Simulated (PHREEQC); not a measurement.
Dissolve 0.014 mol/kgw KOH and 0.0001 mol/kgw H4SiO4 at 45 °C. Closed to the air; pH follows from the charge balance.

Model: ion-association model, phreeqc.dat, run in PHREEQC.

Problem. Give the saturation index SI = log(IAP/K) of SiO2(a) (SiO2), Quartz (SiO2), Chalcedony (SiO2), before anything precipitates. Which could form?

Solution. SiO2(a) -3.46; Quartz -2.31; Chalcedony -2.68. All of them are undersaturated. (pH 11.48.)

Constants without temperature data keep their 25 °C values here.
